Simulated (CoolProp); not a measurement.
The fluid at 298.15 K and 0.00831 MPa is compressed adiabatically to 0.0562 MPa with isentropic efficiency 0.8. The same conditions are run with several fluids, on thermodynamics alone (safety and materials aside).

Values from CoolProp's reference Helmholtz-energy equation of state of each fluid (1,2-dichloroethane: Thol 2015; R114: Platzer 1990; 1-butene: Lemmon 2005; R1224YDZ: Akasaka 2023). The equations of Platzer and Polt are older, rougher fits.

Q: Rank 1,2-dichloroethane, R114, 1-butene, R1224YDZ by work (kJ/kg), highest first.

A: 1-butene (115), 1,2-dichloroethane (65.4), R1224YDZ (42.5), R114 (36.8)

```json
[
 {"fluid": "1,2-dichloroethane", "final temperature (K)": "375.1", "final density (kg/m³)": "1.81"},
 {"fluid": "R114", "final temperature (K)": "350.0", "final density (kg/m³)": "3.33"},
 {"fluid": "1-butene", "final temperature (K)": "368.3", "final density (kg/m³)": "1.04"},
 {"fluid": "R1224YDZ", "final temperature (K)": "351.9", "final density (kg/m³)": "2.89"}
]
```
